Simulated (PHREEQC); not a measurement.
PHREEQC input (ion-association model, wateq4f.dat):

```
SOLUTION_SPECIES
  PO4-3 + 3H+ = H3PO4  # constants of phreeqc.dat
    -log_k 21.721
    -delta_h -10.1 kJ
SOLUTION 1
  temp 20
  units mol/kgw
  pH 7 charge
  S(6) 0.089
  Si 6.4e-07
  P 0.026
  K 0.026
END
```

Output:

```
Initial solution 1.

-----------------------------Solution composition------------------------------

	Elements           Molality       Moles

	K                 2.600e-02   2.600e-02
	P                 2.600e-02   2.600e-02
	S(6)              8.900e-02   8.900e-02
	Si                6.400e-07   6.400e-07

----------------------------Description of solution----------------------------

                                       pH  =   1.135      Charge balance
                                       pe  =   4.000
                        Activity of water  =   0.996
                 Ionic strength (mol/kgw)  =   1.376e-01
                       Mass of water (kg)  =   1.000e+00
                 Total alkalinity (eq/kg)  =  -1.780e-01
                       Temperature (°C)  =  20.00
                  Electrical balance (eq)  =  -1.034e-11
 Percent error, 100*(Cat-|An|)/(Cat+|An|)  =  -0.00
                               Iterations  =  11
                                  Total H  = 1.112424e+02
                                  Total O  = 5.596622e+01

----------------------------Distribution of species----------------------------

                                               Log       Log       Log    mole V
   Species          Molality    Activity  Molality  Activity     Gamma  cm³/mol

   H+              9.001e-02   7.323e-02    -1.046    -1.135    -0.090      0.00
   OH-             1.250e-13   9.234e-14   -12.903   -13.035    -0.132     (0)
   H2O             5.551e+01   9.961e-01     1.744    -0.002     0.000     18.05
H(0)          7.739e-14
   H2              3.870e-14   3.994e-14   -13.412   -13.399     0.014     (0)
K             2.600e-02
   K+              2.482e-02   1.842e-02    -1.605    -1.735    -0.130     (0)
   KSO4-           1.181e-03   9.101e-04    -2.928    -3.041    -0.113     (0)
   KHPO4-          8.972e-11   6.912e-11   -10.047   -10.160    -0.113     (0)
O(0)          0.000e+00
   O2              0.000e+00   0.000e+00   -67.241   -67.227     0.014     (0)
P             2.600e-02
   H3PO4           2.297e-02   2.371e-02    -1.639    -1.625     0.014     (0)
   H2PO4-          3.032e-03   2.336e-03    -2.518    -2.632    -0.113     (0)
   HPO4-2          5.639e-09   1.925e-09    -8.249    -8.716    -0.467     (0)
   KHPO4-          8.972e-11   6.912e-11   -10.047   -10.160    -0.113     (0)
   PO4-3           1.202e-19   1.070e-20   -18.920   -19.970    -1.050     (0)
S(6)          8.900e-02
   HSO4-           6.502e-02   4.918e-02    -1.187    -1.308    -0.121     (0)
   SO4-2           2.280e-02   7.685e-03    -1.642    -2.114    -0.472     (0)
   KSO4-           1.181e-03   9.101e-04    -2.928    -3.041    -0.113     (0)
Si            6.400e-07
   H4SiO4          6.400e-07   6.606e-07    -6.194    -6.180     0.014     (0)
   H3SiO4-         1.486e-15   1.111e-15   -14.828   -14.954    -0.126     (0)
   H2SiO4-2        2.095e-27   7.381e-28   -26.679   -27.132    -0.453     (0)

------------------------------Saturation indices-------------------------------

  Phase               SI** log IAP   log K(293 K,   1 atm)

  Chalcedony       -2.57     -6.18   -3.61  SiO2
  Cristobalite     -2.52     -6.18   -3.66  SiO2
  H2(g)           -10.27    -13.40   -3.13  H2
  H2O(g)           -1.64     -0.00    1.64  H2O
  O2(g)           -64.37    -67.23   -2.85  O2
  Quartz           -2.12     -6.18   -4.06  SiO2
  Silicagel        -3.10     -6.18   -3.07  SiO2
  SiO2(a)          -3.42     -6.18   -2.75  SiO2

**For a gas, SI = log10(fugacity). Fugacity = pressure * phi / 1 atm.
  For ideal gases, phi = 1.
```

No solid was allowed to form. Species that the database lacks are ignored. H3PO4, which wateq4f.dat lacks, is added to it with the constant of phreeqc.dat. Rows of some solids may be left out of the saturation table. The pe isn't typed and stays at its default of 4, so the indices of metals, sulfur and redox gases mean little.
